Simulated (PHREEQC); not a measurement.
Part of a PHREEQC output (ion-association model, wateq4f.dat) (species under 1e-09 mol/kgw left out):

```
Initial solution 1.

-----------------------------Solution composition------------------------------

	Elements           Molality       Moles

	F                 2.600e-03   2.600e-03
	Na                4.400e-03   4.400e-03
	S(6)              2.200e-03   2.200e-03

----------------------------Description of solution----------------------------

                                       pH  =   3.016      Charge balance
                                       pe  =   4.000
                        Activity of water  =   1.000
                 Ionic strength (mol/kgw)  =   7.449e-03
                       Mass of water (kg)  =   1.000e+00
                 Total alkalinity (eq/kg)  =  -2.600e-03
                       Temperature (°C)  =  20.00
                  Electrical balance (eq)  =  -6.332e-17
 Percent error, 100*(Cat-|An|)/(Cat+|An|)  =  -0.00
                               Iterations  =   7
                                  Total H  = 1.110150e+02
                                  Total O  = 5.551502e+01

----------------------------Distribution of species----------------------------

                                               Log       Log       Log    mole V
   Species          Molality    Activity  Molality  Activity     Gamma  cm³/mol

   H+              1.044e-03   9.636e-04    -2.981    -3.016    -0.035      0.00
   H2O             5.551e+01   9.998e-01     1.744    -0.000     0.000     18.05
F             2.600e-03
   HF              1.406e-03   1.408e-03    -2.852    -2.851     0.001     (0)
   F-              1.167e-03   1.065e-03    -2.933    -2.973    -0.040     (0)
   H2F2            6.165e-06   6.176e-06    -5.210    -5.209     0.001     (0)
   HF2-            6.048e-06   5.520e-06    -5.218    -5.258    -0.040     (0)
   NaF             2.445e-06   2.449e-06    -5.612    -5.611     0.001     (0)
Na            4.400e-03
   Na+             4.367e-03   3.995e-03    -2.360    -2.398    -0.039     (0)
   NaSO4-          3.029e-05   2.776e-05    -4.519    -4.557    -0.038     (0)
   NaF             2.445e-06   2.449e-06    -5.612    -5.611     0.001     (0)
S(6)          2.200e-03
   SO4-2           2.038e-03   1.432e-03    -2.691    -2.844    -0.153     (0)
   HSO4-           1.318e-04   1.206e-04    -3.880    -3.919    -0.039     (0)
   NaSO4-          3.029e-05   2.776e-05    -4.519    -4.557    -0.038     (0)

------------------------------Saturation indices-------------------------------

  Phase               SI** log IAP   log K(293 K,   1 atm)

  H2(g)           -14.03    -17.16   -3.13  H2
  H2O(g)           -1.64     -0.00    1.64  H2O
  Mirabilite       -6.29     -7.64   -1.35  Na2SO4:10H2O
  O2(g)           -56.85    -59.70   -2.85  O2
  Thenardite       -7.47     -7.64   -0.17  Na2SO4

**For a gas, SI = log10(fugacity). Fugacity = pressure * phi / 1 atm.
  For ideal gases, phi = 1.
```

Q: What share of the S does its main species hold, and what mean charge does dissolved S carry?

A: SO4-2 holds 93 % of the S; over all its species the charge per S is -1.93.

No solid was allowed to form. Rows of some solids may be left out of the saturation table. The pe isn't typed and stays at its default of 4, so the indices of metals, sulfur and redox gases mean little.
